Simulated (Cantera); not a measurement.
## Reactions in the system H-N-O-V

Source: NASA polynomial tables (part measured, part estimated), evaluated in Cantera. Values are per mole of reaction as written; species without (g) are pure solids or liquids, kept so even where they would boil at 1 bar. VN, VO: taken at fixed stoichiometry.

2 VO + N2(g) + 2 H(g) = H2O2(g) + 2 VN

```csv
T (K),ΔH° (kJ),ΔS° (J/K),ΔG° (kJ),log10 K
675,-155.7,-218.5,-8.2,0.64
700,-156.4,-219.5,-2.8,0.21
725,-157.1,-220.4,2.7,-0.20
750,-157.7,-221.3,8.3,-0.57
775,-158.4,-222.2,13.8,-0.93
800,-159.0,-223.0,19.4,-1.26
```

2 NH3(g) + 2 VO + 2 O2(g) = 3 H2O2(g) + 2 VN

```
T (K)  ΔH° (kJ)  ΔS° (J/K)  ΔG° (kJ)  log10 K
-----  --------  ---------  --------  -------
675       109.0     -103.6     178.9   -13.84
700       108.9     -103.8     181.5   -13.54
725       108.7     -103.9     184.1   -13.26
750       108.6     -104.1     186.7   -13.00
775       108.5     -104.3     189.3   -12.76
800       108.3     -104.5     191.9   -12.53
```

3 H2(g) + VN + NO(g) = VO + 2 NH3(g)

| T (K) | ΔH° (kJ) | ΔS° (J/K) | ΔG° (kJ) | log10 K |
|---|---|---|---|---|
| 675 | -408.8 | -240.5 | -246.5 | 19.07 |
| 700 | -409.3 | -241.2 | -240.5 | 17.94 |
| 725 | -409.7 | -241.8 | -234.4 | 16.89 |
| 750 | -410.1 | -242.3 | -228.4 | 15.91 |
| 775 | -410.5 | -242.8 | -222.3 | 14.98 |
| 800 | -410.8 | -243.2 | -216.3 | 14.12 |
